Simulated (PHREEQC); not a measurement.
4.2 g of hydrous ferric oxide (600 m²/g; 0.2 weak and 0.005 strong sites per Fe, Dzombak-Morel constants, diffuse double layer) in 1 kg of water with 0.005 mol/kgw of an inert sodium salt and 0.0004 mol CdCl2, 0.0011 mol NaH2PO4 and 4.9e-05 mol CaCl2, at 25 °C; the pH is set by adding NaOH or the inert anion's acid. Oxygen alone is held at its pressure in air (log pO2 = -0.68). No CO2 enters from the air. No solid was allowed to form.

Base run: PHREEQC, ion-association model, wateq4f.dat. Each further column changes one thing. The table gives Ca sorbed (%).

```csv
pH,base,no electrostatic term (-no_edl),background salt from 0.005 to 0.0005 mol/kgw,oxide from 4.2 to 21 g/kgw,0.0011 mol/kgw Ag2SO4 added
4,0.0,[?],0.0,0.0,0.0
4.5,0.0,2.2,0.0,0.0,0.0
5,0.0,5.2,0.0,0.0,0.0
6,0.1,5.0,0.1,0.9,0.1
6.5,0.3,5.4,0.3,[?],0.3
7,1.7,11.4,1.9,31.4,1.3
7.5,13.2,24.9,14.7,79.2,8.3
8,57.7,46.1,[?],97.1,42.8
9,99.0,78.7,99.2,100.0,97.9
9.5,99.7,83.8,99.8,100.0,99.5
10,99.8,84.8,99.9,100.0,99.7
```

What belongs in the gaps?


- 4, no electrostatic term (-no_edl): 0.7
- 6.5, oxide from 4.2 to 21 g/kgw: 5.6
- 8, background salt from 0.005 to 0.0005 mol/kgw: 61.4

H3PO4, which wateq4f.dat lacks, is added to it with the constant of phreeqc.dat. The database has no phosphate complexes of Cd. In at least one series the solution becomes supersaturated in solids that the run did not let form, among them Hydroxyapatite. The database has no phosphate complexes of Cd, Ag.
